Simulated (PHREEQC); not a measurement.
Consider water at 25 °C with 17 mmol/kgw CuSO4, 0.1 mmol/kgw HBF4 and 1.4 mmol/kgw NaCl. Closed to the air; pH follows from the charge balance.

Model: ion-association model, wateq4f.dat, run in PHREEQC.

### Question
Give the saturation index SI = log(IAP/K) of Antlerite (Cu3(OH)4SO4), Brochantite (Cu4(OH)6SO4), Tenorite (CuO), Atacamite (Cu2(OH)3Cl), CuF2:2H2O (CuF2:2H2O), before anything precipitates. Which could form?

### Answer
Antlerite -2.44; Brochantite -4.29; Tenorite -2.42; Atacamite -3.62; CuF2:2H2O -4.93. All of them are undersaturated. (pH 3.73.)

Real BF4- forms and hydrolyses slowly; the run takes it at equilibrium.

A positive SI says that a solid can form, not how fast.
